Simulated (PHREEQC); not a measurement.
Synthetic water in mmol/kgw, 25 °C, pH 7.55, pe 10.2:

```csv
constituent,mmol/kgw
Na,80.6
K,17.6
Ca,10.7
Mg,25.4
Cl,130
S(6),15.6
Alkalinity (meq/kgw),0.254
F,0.157
Li,0.0179
Ba,0.02
Cu(2),0.0566
Sr,0.0446
```

Valence states are taken as typed.

Equilibrium calculation in PHREEQC: ion-association model, wateq4f.dat.

Each row changes one thing in this solution. Precipitation was switched off in this run.

| case | ionic strength (mol/kgw) | Mg+2 (mol/kgw) | Ca+2 (mol/kgw) | SO4-2 (mol/kgw) | MgSO4 (mol/kgw) | CaSO4 (mol/kgw) | SI of Fluorite (CaF2) | SI of Gypsum (CaSO4:2H2O) |
|---|---|---|---|---|---|---|---|---|
| as made | 0.192 | 0.0211 | 0.00923 | 0.00862 | 0.00419 | 0.00146 | -0.19 | -0.54 |
| S(6) from 15.6 to 46.8 mmol/kgw | 0.219 | 0.0156 | 0.00715 | 0.0294 | 0.00973 | 0.00354 | -0.25 | -0.15 |
| temperature from 25 to 70 °C at the same typed pH | 0.184 | 0.0188 | 0.00933 | 0.00645 | 0.00649 | 0.00135 | -0.77 | -0.62 |
| pH from 7.55 to 8.05 at the same alkalinity | 0.192 | 0.0211 | 0.00923 | 0.00862 | 0.00419 | 0.00146 | -0.19 | -0.54 |

Some of these states are supersaturated (in Barite, Atacamite, Cu(OH)2, for instance). Constants without temperature data keep their 25 °C values here. The database's constant for dissolved Cu(OH)2 is higher than later reviews accept.
